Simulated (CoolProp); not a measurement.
A single-stage vapour-compression cycle with the fluid: evaporating at 318.15 K (dew point), condensing at 370.15 K (bubble point), superheat 5 K, subcooling 5 K, compressor efficiency 0.7, no pressure losses. The same conditions are run with several fluids, on thermodynamics alone (safety and materials aside).

Model: reference Helmholtz-energy equation of state of each fluid (n-perfluoropentane: Gao 2022; R1336mzz(E): Akasaka 2023; R123: Younglove 1994; isobutane: Bücker 2006; diethyl ether: Thol 2014; R1234ze(E): Thol 2016), in CoolProp.

Q: Rank n-perfluoropentane, R1336mzz(E), R123, isobutane, diethyl ether, R1234ze(E) by cooling COP, highest first.

A: R123 (3.47), diethyl ether (3.41), isobutane (2.98), R1336mzz(E) (2.89), R1234ze(E) (2.62), n-perfluoropentane (2.42)

```csv
fluid,pressure ratio,discharge temperature (K),refrigerating effect (kJ/kg),volumetric capacity (kJ/m³)
n-perfluoropentane,4.13,370.1,36.4,738
R1336mzz(E),3.78,371.5,74.4,1910
R123,4.04,378.6,116,1270
isobutane,3.11,374.3,184,2780
diethyl ether,4.20,371.2,240,1020
R1234ze(E),3.25,381.0,80.1,3620
```

The compression ends wet for: n-perfluoropentane.
